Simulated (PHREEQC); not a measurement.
## Nickel, zinc or cadmium bath (model solution)

Make-up at 20 °C: 0.0055 mol/kgw ZnCl2, 0.00099 mol/kgw Na2SO4 and 0.19 mol/kgw FeSO4. Closed to the air; pH follows from the charge balance.

All values are PHREEQC results (ion-association model, phreeqc.dat), not measurements.

Question: Give the saturation index SI = log(IAP/K) of Zn(OH)2(e) (Zn(OH)2), Melanterite (FeSO4:7H2O), before anything precipitates. Which could form?

Answer: Zn(OH)2(e) -3.12; Melanterite -0.97. All of them are undersaturated. (pH 5.86.)
